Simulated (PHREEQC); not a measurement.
PHREEQC input (ion-association model, phreeqc.dat):

```
SOLUTION 1
  temp 25
  units mmol/kgw
  pH 7 charge
  Cl 2.8
  Mg 1.4
  C(4) 0.25
  Na 0.25
END
USE solution 1
INCREMENTAL_REACTIONS true
KINETICS 1
  Pyrite
    -m0 1.5
    -parms -0.3 0.67 0.5 -0.11
  -steps 2000 1170 1850 2940 4640 7400 11700 18500 29400 46400 74000 117000 185000 294000 464000 740000
  -cvode true
EQUILIBRIUM_PHASES 1
  Goethite 0 0
  Halite 0 0
  O2(g) -0.68 10
SELECTED_OUTPUT 1
  -reset false
  -pH true
  -pe true
  -ionic_strength true
  -water true
  -kinetic_reactants Pyrite
  -totals C Cl Fe Mg Na S C(-4) C(4) Fe(2) Fe(3)
    S(-2) S(6)
  -molalities H+ Mg+2 Na+ Fe+2 Cl- CO3-2 SO4-2 OH- O2 HCO3-
    CO2 (CO2)2 HSO4- S-2 HS- H2S MgOH+ MgCO3 MgHCO3+ MgSO4
    NaOH NaCO3- NaHCO3 NaSO4- FeOH+ Fe(OH)3- FeCl+ FeCO3 FeHCO3+ FeSO4
    FeHSO4+ Fe(HS)2 Fe(HS)3- Fe+3 FeOH+2 Fe(OH)2+ Fe(OH)3 Fe(OH)4- Fe(OH)2 Fe2(OH)2+4
    Fe3(OH)4+5 FeCl+2 FeCl2+ FeCl3 FeSO4+ FeHSO4+2 Fe(SO4)2-
  -equilibrium_phases Goethite Halite
  -saturation_indices Pyrite
PRINT
  -reset false
END
```

Selected output (columns that matter, 16 of 16 rows; time (s) added in front):

```
time (s)	pH	mu	Fe	S	m_H+	m_Mg+2	m_Na+	m_SO4-2	m_OH-	m_HCO3-	Goethite	si_Pyrite	k_Pyrite	dk_Pyrite
2000	7.8316	0.0044432	3.2719e-14	2.3475e-06	1.5733e-08	0.0013957	0.00024997	1.9767e-06	7.3854e-07	0.00023802	1.1738e-06	-254.58	1.5	-1.1738e-06
3170	7.7226	0.0044441	3.3277e-14	3.665e-06	2.0219e-08	0.0013957	0.00024997	3.086e-06	5.7469e-07	0.00023639	1.8325e-06	-253.76	1.5	-6.5871e-07
5020	7.5812	0.0044453	3.4554e-14	5.6839e-06	2.8005e-08	0.0013957	0.00024997	4.786e-06	4.1491e-07	0.00023335	2.842e-06	-252.81	1.5	-1.0095e-06
7960	7.4122	0.0044469	3.7085e-14	8.7702e-06	4.1326e-08	0.0013954	0.00024996	7.3851e-06	2.8118e-07	0.00022806	4.3851e-06	-251.76	1.5	-1.5431e-06
12600	7.2243	0.0044492	4.1646e-14	1.3428e-05	6.369e-08	0.0013949	0.00024996	1.1308e-05	1.8245e-07	0.00021946	6.7139e-06	-250.64	1.5	-2.3288e-06
20000	7.0191	0.0044523	4.9745e-14	2.0499e-05	1.0217e-07	0.0013941	0.00024996	1.7264e-05	1.1374e-07	0.00020593	1.0249e-05	-249.45	1.5	-3.5354e-06
31700	6.7951	0.004457	6.4462e-14	3.109e-05	1.7115e-07	0.0013928	0.00024995	2.619e-05	6.7904e-08	0.00018535	1.5545e-05	-248.19	1.5	-5.2959e-06
50200	6.5392	0.0044638	9.3946e-14	4.6852e-05	3.0853e-07	0.0013907	0.00024994	3.9479e-05	3.7671e-08	0.00015452	2.3426e-05	-246.81	1.5	-7.8809e-06
79600	6.2132	0.0044741	1.6825e-13	7.0136e-05	6.5356e-07	0.0013877	0.00024993	5.9122e-05	1.7786e-08	0.00010897	3.5068e-05	-245.16	1.5	-1.1642e-05
126000	5.6679	0.0044899	5.2421e-13	0.00010318	2.294e-06	0.0013834	0.00024991	8.7024e-05	5.0685e-09	4.5372e-05	5.1591e-05	-242.64	1.4999	-1.6523e-05
200000	4.4051	0.0045467	1.0403e-11	0.00014468	4.203e-05	0.0013776	0.00024988	0.00012187	2.7685e-10	2.9993e-06	7.2342e-05	-237.3	1.4999	-2.0752e-05
317000	3.8754	0.0046676	4.672e-11	0.00019662	0.00014242	0.0013701	0.00024985	0.0001649	8.1833e-11	8.9416e-07	9.831e-05	-234.92	1.4999	-2.5967e-05
502000	3.5701	0.0048431	1.3228e-10	0.00027113	0.00028796	0.0013598	0.00024979	0.00022596	4.0568e-11	4.4406e-07	0.00013556	-233.43	1.4999	-3.7254e-05
796000	3.3291	0.0051031	3.4843e-10	0.00038177	0.00050231	0.0013453	0.00024971	0.00031526	2.3334e-11	2.5558e-07	0.00019088	-232.18	1.4998	-5.532e-05
1.26e+06	3.1185	0.0054885	9.4695e-10	0.00054675	0.00081751	0.0013253	0.00024959	0.00044548	1.4405e-11	1.5783e-07	0.00027337	-231.05	1.4997	-8.249e-05
2e+06	2.9232	0.0060663	2.8416e-09	0.00079667	0.0012855	0.0012983	0.00024943	0.00063644	9.2232e-12	1.0106e-07	0.00039833	-229.97	1.4996	-0.00012496
```
